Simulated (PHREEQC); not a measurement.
0.12 g of hydrous ferric oxide (600 m²/g; 0.2 weak and 0.005 strong sites per Fe, Dzombak-Morel constants, diffuse double layer) in 1 kg of water with 0.01 mol/kgw of an inert sodium salt and 0.21 mmol/kgw NiCl2 and 0.032 mmol/kgw CdCl2, at 25 °C; the pH is set by adding NaOH or the inert anion's acid. Oxygen alone is held at its pressure in air (log pO2 = -0.68). No CO2 enters from the air. No solid was allowed to form.

The series has 13 steps of pH, from 4 to 10.

Computed with PHREEQC (ion-association model, wateq4f.dat).

### Question
Near which pH is half of the Ni sorbed, and on which side is more sorbed?

### Answer
Near pH 8.0, with more sorbed at higher pH.

### Question
Near which pH is half of the Cd sorbed, and on which side is more sorbed?

### Answer
Near pH 9.5, with more sorbed at higher pH.

Along this series the solution becomes supersaturated in solids that the run did not let form, among them Cd(OH)2, Ni(OH)2. Complexes and solids missing from the database can't appear.
